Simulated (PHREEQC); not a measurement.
**Polishing slurry liquid: speciation**

Solution (20 °C): 0.001 mol H2SO4 and 0.0007 mol Fe(NO3)3 per kg of water. Closed to the air; pH follows from the charge balance.

The numbers come from PHREEQC with the ion-association model, wateq4f.dat.

Problem. Give the saturation index SI = log(IAP/K) of Goethite (FeOOH), Fe(OH)3(a) (Fe(OH)3), Hematite (Fe2O3), before anything precipitates. Which could form?

Solution. Goethite +4.73; Fe(OH)3(a) -0.98; Hematite +11.45. Supersaturated: Goethite, Hematite. (pH 2.69.)

A positive SI says that a solid can form, not how fast.
